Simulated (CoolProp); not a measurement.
A single-stage vapour-compression cycle with the fluid: evaporating at 203.15 K (dew point), condensing at 254.15 K (bubble point), superheat 8 K, subcooling 5 K, compressor efficiency 0.9, no pressure losses. The same conditions are run with several fluids, on thermodynamics alone (safety and materials aside).

The numbers come from the reference Helmholtz-energy equation of state of each fluid (ethylene: Smukala 2000; CHF3 (R23): Penoncello 2003; hydrogen chloride: Thol 2018; C2F6 (R116): Lemmon 2006; CH2F2 (R32): Tillner-Roth 1997; R125: Lemmon 2005) in CoolProp.

**Question.** Rank ethylene, CHF3 (R23), hydrogen chloride, C2F6 (R116), CH2F2 (R32), R125 by cooling COP, highest first.

**Answer.** R125 (2.94), CH2F2 (R32) (2.83), CHF3 (R23) (2.75), hydrogen chloride (2.70), C2F6 (R116) (2.60), ethylene (2.57)

```csv
fluid,pressure ratio,discharge temperature (K),refrigerating effect (kJ/kg),volumetric capacity (kJ/m³)
ethylene,5.02,312.7,309,2810
CHF3 (R23),7.43,314.6,173,1410
hydrogen chloride,6.88,380.3,354,1700
C2F6 (R116),7.03,264.6,70.5,898
CH2F2 (R32),11.7,359.6,333,363
R125,11.6,279.6,129,270
```
